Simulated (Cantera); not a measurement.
Cantera with NASA thermochemical tables; ideal gases at 1 bar, condensed phases pure. Values are per mole of reaction as written; species without (g) are pure solids or liquids, kept so even where they would boil at 1 bar.

Question: Between 300 and 750 K, where is each reaction favourable under standard conditions?
- HgO + N2O(g) ⇌ Hg(g) + 2 NO(g)

Answer: 
- HgO + N2O(g) ⇌ Hg(g) + 2 NO(g): ΔG° is 161 kJ at 300 K and 26 kJ at 750 K; it stays positive (K < 1). ΔH° is 246 kJ and ΔS° 293 J/K at 750 K.
